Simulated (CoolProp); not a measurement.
A single-stage vapour-compression cycle with the fluid: evaporating at 261.15 K (dew point), condensing at 319.15 K (bubble point), superheat 10 K, subcooling 2 K, compressor efficiency 0.65, no pressure losses. The same conditions are run with several fluids, on thermodynamics alone (safety and materials aside).

Computed with CoolProp (reference Helmholtz-energy equation of state of each fluid (n-perfluorobutane: Gao 2022; R1336mzz(Z): McLinden 2020; R1234ze(E): Thol 2016; propane: Lemmon 2009; R21: Platzer 1990; c-C4F8 (RC318): Platzer 1990)). The equations of Platzer and Polt are older, rougher fits.

Task: Rank n-perfluorobutane, R1336mzz(Z), R1234ze(E), propane, R21, c-C4F8 (RC318) by cooling COP, highest first.

Result: R21 (2.43), R1336mzz(Z) (2.29), R1234ze(E) (2.17), propane (2.15), c-C4F8 (RC318) (1.94), n-perfluorobutane (1.68)

| fluid | pressure ratio | discharge temperature (K) | refrigerating effect (kJ/kg) | volumetric capacity (kJ/m³) |
|---|---|---|---|---|
| n-perfluorobutane | 7.48 | 319.2 | 45.6 | 331 |
| R1336mzz(Z) | 11.7 | 338.8 | 125 | 123 |
| R1234ze(E) | 6.62 | 345.5 | 124 | 890 |
| propane | 4.86 | 354.4 | 259 | 1770 |
| R21 | 8.45 | 404.4 | 198 | 384 |
| c-C4F8 (RC318) | 7.42 | 321.7 | 65.1 | 467 |

The compression ends wet for: n-perfluorobutane.
